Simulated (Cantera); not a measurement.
Source: NASA polynomial tables (part measured, part estimated), evaluated in Cantera. Values are per mole of reaction as written; species without (g) are pure solids or liquids, kept so even where they would boil at 1 bar.

Problem. Between 300 and 1098 K, where is each reaction favourable under standard conditions?
- SF4(g) + 2 KHF2 = 2 K + 2 HF(g) + SF6(g)

Solution. 
- SF4(g) + 2 KHF2 = 2 K + 2 HF(g) + SF6(g): ΔG° is 782 kJ at 300 K and 631 kJ at 1098 K; it stays positive (K < 1). ΔH° is 796 kJ and ΔS° 151 J/K at 1098 K.
